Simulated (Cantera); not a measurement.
Charge: 1 mol Si, 1.1 mol NH3, 2.5 mol CO, held at 770 Pa.

These are equilibrium values from Cantera (NASA tables, ideal gas, pure condensed phases), not measurements of a reactor. Candidate condensed phases: C, C6H6, C7H8, C8H18, H2O, Si, SiC, SiO2, Si2N2O, Si3N4; 151 gas species. Mutual solubility and eutectic melting of coexisting phases are not modelled. The tables hold silica as quartz up to 1696 K and as liquid above; real silica turns to tridymite and cristobalite and melts near 1996 K. Kinetics and transport are ignored.

Which condensed phases are stable at each of these points (T (K)): 1198, 1298, 1398, 1498, 1598, 1698, 1798?


```tsv
T (K)	condensed phases	Si condensed (%)
1198	C(graphite) + SiO2(β-quartz) + Si2N2O(s)	100.0
1298	C(graphite) + SiO2(β-quartz) + Si2N2O(s)	100.0
1398	C(graphite) + Si2N2O(s)	99.9
1498	SiC(s) + Si2N2O(s)	99.4
1598	SiC(s) + Si2N2O(s)	92.9
1698	SiC(s)	50.0
1798	SiC(s)	49.9
```

From 1198 K to 1298 K the condensed part is C(graphite) + SiO2(β-quartz) + Si2N2O(s). At 1398 K the condensed part is C(graphite) + Si2N2O(s). From 1498 K to 1598 K the condensed part is SiC(s) + Si2N2O(s). From 1698 K to 1798 K the condensed part is SiC(s).
